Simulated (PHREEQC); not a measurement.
A made-up water analysis in mmol/kgw, 20 °C, pH 7.86, pe 1.3: Na 0.0183; K 0.0162; Ca 0.0834; Mg 1.63; Cl 0.534; S(6) 0.47; Alkalinity (meq/kgw) 2.08; Fe(2) 0.0382; Mn(2) 0.000978; Ba 0.00898.

Valence states are taken as typed.

The numbers come from PHREEQC with the ion-association model, wateq4f.dat.

No solid was allowed to form.

**Question.** What ionic strength, charge-balance error does the model give?

**Answer.** ionic strength 0.00541 mol/kgw; charge-balance error 0.1 %.

**Question.** In which forms is Mn present?

**Answer.** Mn+2 66 %, MnCO3 22 %, MnHCO3+ 8.8 %, MnSO4 2.3 % of the Mn.

Saturation is exceeded, for instance for Barite, Siderite; the values hold only as long as no solid forms. Complexes and solids missing from the database can't appear.
